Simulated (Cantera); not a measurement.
Cantera with NASA thermochemical tables; ideal gases at 1 bar, condensed phases pure. Values are per mole of reaction as written; species without (g) are pure solids or liquids, kept so even where they would boil at 1 bar.

Problem. Between 300 and 2225 K, where is each reaction favourable under standard conditions?
- 3 HCl(g) + O3(g) + 6 Na(g) → 3 NaCl + 3 NaOH

Solution. 
- 3 HCl(g) + O3(g) + 6 Na(g) → 3 NaCl + 3 NaOH: ΔG° is -2626 kJ at 300 K and -652 kJ at 2225 K; it stays negative (K > 1). ΔH° is -2606 kJ and ΔS° -878 J/K at 2225 K.
